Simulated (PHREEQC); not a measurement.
PHREEQC input (ion-association model, phreeqc.dat):

```
SOLUTION 1
  temp 25
  units mmol/kgw
  pH 7 charge
  P 2.6
  Cl 7.3
END
```

Output (species under 1e-08 mol/kgw left out):

```
Initial solution 1.

-----------------------------Solution composition------------------------------

	Elements           Molality       Moles

	Cl                7.300e-03   7.300e-03
	P                 2.600e-03   2.600e-03

----------------------------Description of solution----------------------------

                                       pH  =   2.104      Charge balance
                                       pe  =   4.000
    Specific Conductance (µS/cm,  25°C)  = 3362
                        Density (g/cm³)  =   0.99733
                               Volume (L)  =   1.00320
                        Activity of water  =   1.000
                 Ionic strength (mol/kgw)  =   8.567e-03
                       Mass of water (kg)  =   1.000e+00
                 Total alkalinity (eq/kg)  =  -9.900e-03
                       Temperature (°C)  =  25.00
                  Electrical balance (eq)  =  -4.030e-15
 Percent error, 100*(Cat-|An|)/(Cat+|An|)  =  -0.00
                               Iterations  =   9
                                  Total H  = 1.110275e+02
                                  Total O  = 5.551662e+01

----------------------------Distribution of species----------------------------

                                               Log       Log       Log    mole V
   Species          Molality    Activity  Molality  Activity     Gamma  cm³/mol

   H+              8.567e-03   7.866e-03    -2.067    -2.104    -0.037      0.00
   H2O             5.551e+01   9.997e-01     1.744    -0.000     0.000     18.07
Cl            7.300e-03
   Cl-             7.300e-03   6.621e-03    -2.137    -2.179    -0.042     18.13
P             2.600e-03
   H3PO4           1.333e-03   1.336e-03    -2.875    -2.874     0.001     47.41
   H2PO4-          1.267e-03   1.154e-03    -2.897    -2.938    -0.041     33.27
   HPO4-2          1.328e-08   9.106e-09    -7.877    -8.041    -0.164      6.94

------------------------------Saturation indices-------------------------------

  Phase               SI** log IAP   log K(298 K,   1 atm)

  H2(g)           -12.26    -15.36   -3.10  H2
  H2O(g)           -1.50     -0.00    1.50  H2O
  O2(g)           -58.77    -61.66   -2.89  O2

**For a gas, SI = log10(fugacity). Fugacity = pressure * phi / 1 atm.
  For ideal gases, phi = 1.
```

No solid was allowed to form. Rows of some solids may be left out of the saturation table. The pe isn't typed and stays at its default of 4, so the indices of metals, sulfur and redox gases mean little.
